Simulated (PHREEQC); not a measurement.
PHREEQC input (ion-association model, phreeqc.dat):

```
SOLUTION 1
  temp 25
  units mol/kgw
  pH 7 charge
  F 0.7281
  Si 0.12
END
```

Output (species under 1e-12 mol/kgw left out):

```
Initial solution 1.

-----------------------------Solution composition------------------------------

	Elements           Molality       Moles

	F                 7.281e-01   7.281e-01
	Si                1.200e-01   1.200e-01

----------------------------Description of solution----------------------------

                                       pH  =   0.733      Charge balance
                                       pe  =   4.000
    Specific Conductance (µS/cm,  25°C)  = 61861
                        Density (g/cm³)  =   1.00894
                               Volume (L)  =   1.00850
                        Activity of water  =   0.994
                 Ionic strength (mol/kgw)  =   3.576e-01
                       Mass of water (kg)  =   1.000e+00
                 Total alkalinity (eq/kg)  =  -7.281e-01
                       Temperature (°C)  =  25.00
                  Electrical balance (eq)  =   4.262e-11
 Percent error, 100*(Cat-|An|)/(Cat+|An|)  =   0.00
                               Iterations  =  11
                                  Total H  = 1.112672e+02
                                  Total O  = 5.550956e+01

----------------------------Distribution of species----------------------------

                                               Log       Log       Log    mole V
   Species          Molality    Activity  Molality  Activity     Gamma  cm³/mol

   H+              2.384e-01   1.850e-01    -0.623    -0.733    -0.110      0.00
   H2O             5.551e+01   9.937e-01     1.744    -0.003     0.000     18.07
F             7.281e-01
   SiF6-2          1.192e-01   2.889e-02    -0.924    -1.539    -0.615     44.71
   HF              1.302e-02   1.414e-02    -1.885    -1.850     0.036     12.50
   F-              7.728e-05   5.097e-05    -4.112    -4.293    -0.181     -0.78
   HF2-            3.784e-06   2.765e-06    -5.422    -5.558    -0.136     22.60
Si            1.200e-01
   SiF6-2          1.192e-01   2.889e-02    -0.924    -1.539    -0.615     44.71
   H4SiO4          8.346e-04   9.063e-04    -3.079    -3.043     0.036     52.08
   H3SiO4-         1.070e-12   7.224e-13   -11.970   -12.141    -0.171     28.51

------------------------------Saturation indices-------------------------------

  Phase               SI** log IAP   log K(298 K,   1 atm)

  Chalcedony        0.51     -3.04   -3.55  SiO2
  H2(g)            -9.51    -12.62   -3.10  H2
  H2O(g)           -1.51     -0.00    1.50  H2O
  O2(g)           -64.26    -67.15   -2.89  O2
  Quartz            0.94     -3.04   -3.98  SiO2
  SiO2(a)          -0.33     -3.04   -2.71  SiO2

**For a gas, SI = log10(fugacity). Fugacity = pressure * phi / 1 atm.
  For ideal gases, phi = 1.
```

No solid was allowed to form. The solution is supersaturated, for example in Quartz (slow to form), Chalcedony (slow to form), so a real one may precipitate; this is no full list. SiF6-2 is the database's only silicon fluoride. Rows of some solids may be left out of the saturation table. The pe isn't typed and stays at its default of 4, so the indices of metals, sulfur and redox gases mean little. The printed conductance leaves out ions that have no diffusion coefficient in the database.
